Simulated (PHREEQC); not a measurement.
PHREEQC input (ion-association model, phreeqc.dat):

```
SOLUTION 1
  temp 38
  units mmol/kgw
  pH 7 charge
  Na 1.7
  N(5) 0.038
  K 0.038
END
```

Output (species under 1e-10 mol/kgw left out):

```
Initial solution 1.

-----------------------------Solution composition------------------------------

	Elements           Molality       Moles

	K                 3.800e-05   3.800e-05
	N(5)              3.800e-05   3.800e-05
	Na                1.700e-03   1.700e-03

----------------------------Description of solution----------------------------

                                       pH  =  10.801      Charge balance
                                       pe  =   4.000
    Specific Conductance (µS/cm,  38°C)  = 542
                        Density (g/cm³)  =   0.99304
                               Volume (L)  =   1.00708
                        Activity of water  =   1.000
                 Ionic strength (mol/kgw)  =   1.738e-03
                       Mass of water (kg)  =   1.000e+00
                 Total alkalinity (eq/kg)  =   1.700e-03
                       Temperature (°C)  =  38.00
                  Electrical balance (eq)  =  -4.265e-12
 Percent error, 100*(Cat-|An|)/(Cat+|An|)  =  -0.00
                               Iterations  =   9
                                  Total H  = 1.110141e+02
                                  Total O  = 5.550803e+01

----------------------------Distribution of species----------------------------

                                               Log       Log       Log    mole V
   Species          Molality    Activity  Molality  Activity     Gamma  cm³/mol

   OH-             1.700e-03   1.621e-03    -2.770    -2.790    -0.021     -3.79
   H2O             5.551e+01   9.999e-01     1.744    -0.000     0.000     18.14
K             3.800e-05
   K+              3.800e-05   3.623e-05    -4.420    -4.441    -0.021      9.36
N(5)          3.800e-05
   NO3-            3.800e-05   3.621e-05    -4.420    -4.441    -0.021     30.52
Na            1.700e-03
   Na+             1.700e-03   1.622e-03    -2.770    -2.790    -0.020     -0.89

------------------------------Saturation indices-------------------------------

  Phase               SI** log IAP   log K(311 K,   1 atm)

  H2(g)           -29.68    -32.81   -3.13  H2
  H2O(g)           -1.18     -0.00    1.18  H2O
  O2(g)           -19.78    -22.75   -2.97  O2

**For a gas, SI = log10(fugacity). Fugacity = pressure * phi / 1 atm.
  For ideal gases, phi = 1.
```

Precipitation was switched off in this run. Constants without temperature data keep their 25 °C values here. Rows of some solids may be left out of the saturation table. The pe isn't typed and stays at its default of 4, so the indices of metals, sulfur and redox gases mean little. Solids whose constants lack an enthalpy keep their 25 °C log K in the table.
